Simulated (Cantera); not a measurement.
Input: 1 mol PbO, 1 mol CO, 2.7 mol N₂, 6.4 mol C, equilibrated at 677 °C and 1 atm.

Method: chemical equilibrium by Gibbs-energy minimisation in Cantera with the NASA 1993 tables (ideal gas, pure condensed phases). Candidate condensed phases: C, Pb, PbO, PbO₂, Pb₃O₄; 27 gas species. Equilibrium is a limit: real reactors are often held back by kinetics, nucleation or transport.

Base state: N₂ 0.637, CO 0.254, CO₂ 0.109 (mole fractions); condensed: C(graphite) + Pb(l).

Question: What changes in the equilibrium state with this change: temperature from 677 °C to 1625 °C?

Answer: 
```
species            before     after
----------------  -------  --------
N₂                  0.637     0.474
CO                  0.254     0.351
Pb                4.97e-6     0.175
CO₂                 0.109   5.35e-6
Pb₂                 <1e-9  0.000186
C(graphite), mol     5.86      5.40
Pb(l), mol          1.000         0
```

Question: What changes in the equilibrium state with this change: temperature from 677 °C to 1575 °C?

Answer: 
| species | before | after |
|---|---|---|
| N₂ | 0.637 | 0.474 |
| CO | 0.254 | 0.351 |
| Pb | 4.97e-6 | 0.175 |
| CO₂ | 0.109 | 7.03e-6 |
| Pb₂ | <1e-9 | 0.000207 |
| C(graphite), mol | 5.86 | 5.40 |
| Pb(l), mol | 1.000 | 0 |
